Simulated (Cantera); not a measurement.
Feed: 1 mol Cu, 0.2 mol NH3, 0.42 mol CO, held at 0.390 bar.

These are equilibrium values from Cantera (NASA tables, ideal gas, pure condensed phases), not measurements of a reactor. Candidate condensed phases: C, C6H6, C7H8, C8H18, Cu, CuO, Cu(OH)2, Cu2O, H2O; 139 gas species. Kinetics and transport are ignored.

Q: Which condensed phases are stable at each of these points (T (K)): 1298, 1398, 1498, 1598, 1698, 1798, 1898, 1998?

A: 
```csv
T (K),condensed phases,Cu condensed (%)
1298,C(graphite) + Cu(s),100.0
1398,C(graphite) + Cu(l),100.0
1498,Cu(l),100.0
1598,Cu(l),100.0
1698,Cu(l),100.0
1798,Cu(l),99.9
1898,Cu(l),99.7
1998,Cu(l),99.1
```

At 1298 K the condensed part is C(graphite) + Cu(s). At 1398 K the condensed part is C(graphite) + Cu(l). From 1498 K to 1998 K the condensed part is Cu(l).
